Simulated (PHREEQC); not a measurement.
# City or well water

Synthetic water in mg/kgw, 25 °C, pH 8.06, pe 10.6:

```csv
constituent,mg/kgw
Na,0.931
K,15.8
Ca,17.6
Mg,62.6
Cl,44.5
S(6) as SO4,233
Alkalinity as HCO3,38.3
Zn,0.083
Ba,0.835
N(5) as NO3,1.82
```

Valence states are taken as typed.

The numbers come from PHREEQC with the ion-association model, phreeqc.dat.

Precipitation was switched off in this run.

Problem. What ionic strength, charge-balance error does the model give?

Solution. ionic strength 0.0101 mol/kgw; charge-balance error -2.5 %.

Problem. In which forms is Mg present?

Solution. Mg+2 83 %, MgSO4 17 % of the Mg.

The solution is supersaturated, for example in Barite, so a real one may precipitate; this is no full list. Species that the database lacks are ignored. The database's zinc carbonate complexes are estimates, stronger than later reviews accept.
